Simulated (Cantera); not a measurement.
A freely propagating, adiabatic, planar premixed flame of 16.4 % CH₃OH, 17.5 % O₂, 66.1 % N₂, unburnt at 323 K and 760 Torr; mixture-averaged transport, grid criteria slope 0.08 and curve 0.16, no radiation.

Computed with Cantera and GRI-Mech 3.0 (53 species, 325 reactions). GRI-Mech 3.0 was tuned for natural gas; its chemistry of methanol as a main component is partial and can be far from experiment. Burning velocities carry a grid error of a few per cent, more on coarse grids.

x: mole fraction of selected species; z is measured from the peak of heat release.

```json
[
 {"z (mm)": "-0.826", "T (K)": "323", "u (m/s)": "0.550", "x CH₃OH": "0.164", "x O₂": "0.175", "x CH₂CO": "<1e-8", "x HO₂": "6.21e-8", "x H₂O₂": "2.35e-7", "x H₂O": "2.72e-5"},
 {"z (mm)": "-0.551", "T (K)": "325", "u (m/s)": "0.557", "x CH₃OH": "0.163", "x O₂": "0.174", "x CH₂CO": "<1e-8", "x HO₂": "1.13e-6", "x H₂O₂": "4.28e-6", "x H₂O": "0.000427"},
 {"z (mm)": "-0.413", "T (K)": "336", "u (m/s)": "0.580", "x CH₃OH": "0.161", "x O₂": "0.172", "x CH₂CO": "1.07e-8", "x HO₂": "6.71e-6", "x H₂O₂": "2.42e-5", "x H₂O": "0.00218"},
 {"z (mm)": "-0.275", "T (K)": "427", "u (m/s)": "0.751", "x CH₃OH": "0.154", "x O₂": "0.163", "x CH₂CO": "___", "x HO₂": "7.64e-5", "x H₂O₂": "0.000203", "x H₂O": "0.0156"},
 {"z (mm)": "-0.138", "T (K)": "855", "u (m/s)": "1.58", "x CH₃OH": "0.112", "x O₂": "0.125", "x CH₂CO": "___", "x HO₂": "0.000854", "x H₂O₂": "0.00115", "x H₂O": "0.0754"},
 {"z (mm)": "-0.0688", "T (K)": "1242", "u (m/s)": "2.39", "x CH₃OH": "0.0625", "x O₂": "0.0873", "x CH₂CO": "___", "x HO₂": "0.00230", "x H₂O₂": "0.00168", "x H₂O": "0.128"},
 {"z (mm)": "0", "T (K)": "1624", "u (m/s)": "3.24", "x CH₃OH": "0.0104", "x O₂": "0.0481", "x CH₂CO": "___", "x HO₂": "0.00168", "x H₂O₂": "0.000258", "x H₂O": "0.182"},
 {"z (mm)": "0.0688", "T (K)": "1764", "u (m/s)": "3.55", "x CH₃OH": "0.000171", "x O₂": "0.0250", "x CH₂CO": "___", "x HO₂": "5.47e-5", "x H₂O₂": "1.21e-6", "x H₂O": "0.211"},
 {"z (mm)": "0.138", "T (K)": "1807", "u (m/s)": "3.62", "x CH₃OH": "7.13e-7", "x O₂": "0.0121", "x CH₂CO": "___", "x HO₂": "7.25e-6", "x H₂O₂": "3.44e-7", "x H₂O": "0.222"},
 {"z (mm)": "0.275", "T (K)": "1852", "u (m/s)": "3.69", "x CH₃OH": "<1e-8", "x O₂": "0.00383", "x CH₂CO": "<1e-8", "x HO₂": "2.40e-6", "x H₂O₂": "2.71e-7", "x H₂O": "0.225"},
 {"z (mm)": "0.551", "T (K)": "1898", "u (m/s)": "3.76", "x CH₃OH": "<1e-8", "x O₂": "0.00165", "x CH₂CO": "<1e-8", "x HO₂": "1.12e-6", "x H₂O₂": "1.86e-7", "x H₂O": "0.224"},
 {"z (mm)": "1.10", "T (K)": "1944", "u (m/s)": "3.84", "x CH₃OH": "<1e-8", "x O₂": "0.000925", "x CH₂CO": "<1e-8", "x HO₂": "6.46e-7", "x H₂O₂": "1.16e-7", "x H₂O": "0.226"},
 {"z (mm)": "2.20", "T (K)": "1984", "u (m/s)": "3.91", "x CH₃OH": "<1e-8", "x O₂": "0.000434", "x CH₂CO": "<1e-8", "x HO₂": "3.13e-7", "x H₂O₂": "6.35e-8", "x H₂O": "0.229"}
]
```

Problem. Fill in the missing entries.

Solution. 
- -0.275, x CH₂CO: 2.23e-7
- -0.138, x CH₂CO: 3.16e-6
- -0.0688, x CH₂CO: 8.17e-6
- 0, x CH₂CO: 1.56e-5
- 0.0688, x CH₂CO: 4.45e-6
- 0.138, x CH₂CO: 3.26e-7
